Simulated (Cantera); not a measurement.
Charge: 1 mol CF4, 0.13 mol Si, at 750 Torr.

Cantera equilibrium calculation (NASA polynomials, part measured and part estimated; ideal gas, pure solids and liquids). Candidate condensed phases: C, Si, SiC; 23 gas species. The tables' values for SiF3, C2F4, SiF2 are old estimates; treat these amounts as uncertain. Gases not in the tables: C2F6 and larger saturated fluorocarbons. Equilibrium is a limit: real reactors are often held back by kinetics, nucleation or transport. All values below are at 2902 °C.

Base state: F 0.567, CF2 0.323, SiF4 0.0480, CF 0.0347, CF4 0.0128, CF3 0.0123, SiF3 0.00187, C2F2 0.000109 (mole fractions); condensed: gas only.

**Question.** What changes in the equilibrium state with this change: 0.039 mol Cl2 added?

**Answer.** 
```tsv
species	before	after
F	0.567	0.552
CF2	0.323	0.313
SiF4	0.0480	0.0464
Cl	0	0.0288
CF4	0.0128	0.0117
CF3	0.0123	0.0116
CF	0.0347	0.0345
ClF	0	0.000150
C3	9.60e-5	0.000103
```
